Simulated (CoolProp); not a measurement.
A single-stage vapour-compression cycle with the fluid: evaporating at 214.15 K (dew point), condensing at 237.15 K (bubble point), superheat 5 K, subcooling 0 K, compressor efficiency 0.65, no pressure losses. The same conditions are run with several fluids, on thermodynamics alone (safety and materials aside).

Values from CoolProp's reference Helmholtz-energy equation of state of each fluid (R22: Kamei 1995; R507A: Lemmon 2003; R1234yf: Lemmon 2022; R1123: Akasaka 2020; R134a: Tillner-Roth 1994; carbonyl sulfide: Lemmon 2006). Blends and air are pseudo-pure fits.

```tsv
fluid	cooling COP	pressure ratio	discharge temperature (K)	refrigerating effect (kJ/kg)	volumetric capacity (kJ/m³)
R22	5.49	3.18	288.4	223	427
R507A	5.50	3.07	264.5	?	541
R1234yf	5.55	3.37	260.6	172	244
R1123	5.45	2.80	270.6	197	1050
R134a	5.55	3.71	?	?	?
carbonyl sulfide	?	2.83	301.7	291	?
```

Task: Some entries are withheld; supply them.

Result: 
- R507A, refrigerating effect (kJ/kg): 180
- R134a, discharge temperature (K): 272.0
- R134a, refrigerating effect (kJ/kg): 212
- R134a, volumetric capacity (kJ/m³): 204
- carbonyl sulfide, cooling COP: 5.44
- carbonyl sulfide, volumetric capacity (kJ/m³): 645
